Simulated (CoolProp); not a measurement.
The fluid at 298.15 K and 2.7 MPa flows at 0.058 m/s in a round tube of 12.7 mm bore and 1.5 µm roughness, fully developed (64/Re and Nu = 3.66 if laminar; Colebrook and Gnielinski if turbulent). The same conditions are run with several fluids, on thermodynamics alone (safety and materials aside).

The numbers come from the reference Helmholtz-energy equation of state of each fluid (CH2F2 (R32): Tillner-Roth 1997; n-dodecane: Lemmon 2004; n-octane: Beckmüller 2019; water: Wagner 2002) in CoolProp.

**Question.** Rank CH2F2 (R32), n-dodecane, n-octane, water by Reynolds number, highest first.

**Answer.** CH2F2 (R32) (6250), n-octane (982), water (826), n-dodecane (392)

| fluid | Darcy friction factor | pressure drop (Pa/m) | heat-transfer coefficient (W/(m² K)) | mass flow (kg/h) |
|---|---|---|---|---|
| CH2F2 (R32) | 0.0352 | 4.52 | 301 | 25.6 |
| n-dodecane | 0.163 | 16.2 | 39.3 | 19.8 |
| n-octane | 0.0652 | 6.05 | 36.2 | 18.5 |
| water | 0.0774 | 10.2 | 175 | 26.4 |

Transport values come from each fluid's own correlations; those of CH2F2 (R32) are estimates that may be off by 10 % or more.
